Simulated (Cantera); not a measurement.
# Oxide etching and cleaning by halides: MgO + Cl₂ + O₂

Charge: 1 mol MgO, 4.3 mol Cl₂, a varied amount of O₂, held at 1.00 bar.

Method: chemical equilibrium by Gibbs-energy minimisation in Cantera with the NASA 1993 tables (ideal gas, pure condensed phases). Candidate condensed phases: Mg, MgCl₂, MgO; 11 gas species. Mutual solubility and eutectic melting of coexisting phases are not modelled. Equilibrium is a limit: real reactors are often held back by kinetics, nucleation or transport.

### Question
Map the stable condensed phases over T = 875, 975, 1075, 1175, 1275, 1375, 1475, 1575, 1675, 1775 K and n(O₂) in mol = 0.39, 0.72, 1.3, 2.4, 4.4, 8, 15.

### Answer
```
T in K \ n(O₂) in mol
         0.39 0.72  1.3  2.4  4.4    8   15
   1775     A    A    A    A    A    A    A
   1675     A    A    A    A    A    A    A
   1575     A    A    A    A    A    A    A
   1475     A    B    B    B    B    B    B
   1375     C    B    B    B    B    B    B
   1275     C    B    B    B    B    B    B
   1175     C    B    B    B    B    B    B
   1075     C    B    B    B    B    B    B
    975     B    B    B    B    B    B    B
    875     C    C    B    B    B    B    B
```
A: gas only; B: MgO; C: MgCl₂ + MgO.
